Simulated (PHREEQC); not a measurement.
Part of a PHREEQC output (ion-association model, phreeqc.dat) (species under 1e-09 mol/kgw left out):

```
Initial solution 1.

-----------------------------Solution composition------------------------------

	Elements           Molality       Moles

	F                 1.147e-01   1.147e-01
	N(-3)             5.700e-02   5.700e-02
	P                 2.400e-02   2.400e-02
	Si                1.100e-04   1.100e-04

----------------------------Description of solution----------------------------

                                       pH  =   2.742      Charge balance
                                       pe  =   4.000
    Specific Conductance (µS/cm,  25°C)  = 6313
                        Density (g/cm³)  =   0.99978
                               Volume (L)  =   1.00584
                        Activity of water  =   0.997
                 Ionic strength (mol/kgw)  =   5.925e-02
                       Mass of water (kg)  =   1.000e+00
                 Total alkalinity (eq/kg)  =  -8.166e-02
                       Temperature (°C)  =  25.00
                  Electrical balance (eq)  =  -5.856e-16
 Percent error, 100*(Cat-|An|)/(Cat+|An|)  =  -0.00
                               Iterations  =  17
                                  Total H  = 1.113697e+02
                                  Total O  = 5.560222e+01

----------------------------Distribution of species----------------------------

                                               Log       Log       Log    mole V
   Species          Molality    Activity  Molality  Activity     Gamma  cm³/mol

   H+              2.139e-03   1.811e-03    -2.670    -2.742    -0.072      0.00
   H2O             5.551e+01   9.968e-01     1.744    -0.001     0.000     18.07
F             1.147e-01
   HF              6.684e-02   6.775e-02    -1.175    -1.169     0.006     12.50
   F-              3.118e-02   2.494e-02    -1.506    -1.603    -0.097     -1.12
   HF2-            7.991e-03   6.484e-03    -2.097    -2.188    -0.091     22.26
   SiF6-2          1.100e-04   4.860e-05    -3.959    -4.313    -0.355     43.37
N(-3)         5.700e-02
   NH4+            5.700e-02   4.492e-02    -1.244    -1.348    -0.103     18.13
   NH3             1.394e-08   1.413e-08    -7.856    -7.850     0.006     24.42
P             2.400e-02
   H2PO4-          1.974e-02   1.617e-02    -1.705    -1.791    -0.087     33.47
   H3PO4           4.254e-03   4.313e-03    -2.371    -2.365     0.006     47.41
   HPO4-2          1.254e-06   5.542e-07    -5.902    -6.256    -0.355      7.51
Si            1.100e-04
   SiF6-2          1.100e-04   4.860e-05    -3.959    -4.313    -0.355     43.37

------------------------------Saturation indices-------------------------------

  Phase               SI** log IAP   log K(298 K,   1 atm)

  Chalcedony      -10.36    -13.91   -3.55  SiO2
  H2(g)           -13.53    -16.63   -3.10  H2
  H2O(g)           -1.50     -0.00    1.50  H2O
  NH3(g)           -9.65     -7.85    1.80  NH3
  O2(g)           -56.22    -59.11   -2.89  O2
  Quartz           -9.93    -13.91   -3.98  SiO2
  SiO2(a)         -11.20    -13.91   -2.71  SiO2

**For a gas, SI = log10(fugacity). Fugacity = pressure * phi / 1 atm.
  For ideal gases, phi = 1.
```

Question: What share of the P does its main species hold, and what mean charge does dissolved P carry?

Answer: H2PO4- holds 82 % of the P; over all its species the charge per P is -0.82.

No solid was allowed to form. SiF6-2 is the database's only silicon fluoride. Rows of some solids may be left out of the saturation table. The pe isn't typed and stays at its default of 4, so the indices of metals, sulfur and redox gases mean little. The printed conductance leaves out ions that have no diffusion coefficient in the database.
